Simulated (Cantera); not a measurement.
A perfectly stirred reactor is fed with 3.90 % C2H6, 22.4 % O2, 73.7 % N2, equivalence ratio 0.61, at 760 Torr; it is adiabatic with a 625 K inlet, and is followed from long to short residence time, starting on the burning branch (τ in s: 0.13, 0.057, 0.025, 0.011, 0.0048, 0.0021, 0.00093, 0.00041, 0.00018, 7.9e-05, 3.5e-05, 1.5e-05, 6.7e-06).

Cantera simulation using GRI-Mech 3.0 (53 species, 325 reactions); the numbers are that mechanism's predictions, not measurements.

**Question.** Predict: blow-out, bracketed by the residence times tried; x(C2H6) at τ = 0.130 s; x(O2) at τ = 0.130 s; x(NO) at τ = 0.130 s; x(O) at τ = 0.130 s; x(HO2) at τ = 0.130 s; x(C2H6) at τ = 0.930 ms; x(O2) at τ = 0.930 ms; x(NO) at τ = 0.930 ms; x(O) at τ = 0.930 ms; x(HO2) at τ = 0.930 ms.

**Answer.** 
| Property | Result |
|---|---|
| blow-out, bracketed by the residence times tried | burning at 79.0 µs, out at 35.0 µs |
| x(C2H6) at τ = 0.130 s | 2.76e-7 |
| x(O2) at τ = 0.130 s | 0.0849 |
| x(NO) at τ = 0.130 s | 0.000603 |
| x(O) at τ = 0.130 s | 0.000452 |
| x(HO2) at τ = 0.130 s | 2.13e-6 |
| x(C2H6) at τ = 0.930 ms | 1.50e-5 |
| x(O2) at τ = 0.930 ms | 0.0874 |
| x(NO) at τ = 0.930 ms | 3.28e-5 |
| x(O) at τ = 0.930 ms | 0.00405 |
| x(HO2) at τ = 0.930 ms | 1.08e-5 |
